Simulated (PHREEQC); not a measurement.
Make-up at 20 °C: 0.0019 mol/kgw NaH2PO4, 0.014 mol/kgw HCl and 3.7e-07 mol/kgw H4SiO4. Closed to the air; pH follows from the charge balance.

The numbers come from PHREEQC with the ion-association model, phreeqc.dat.

Give the saturation index SI = log(IAP/K) of Chalcedony (SiO2), Quartz (SiO2), SiO2(a) (SiO2), before anything precipitates. Which could form?

Chalcedony -2.82; Quartz -2.37; SiO2(a) -3.68. All of them are undersaturated. (pH 1.94.)

A positive SI says that a solid can form, not how fast.
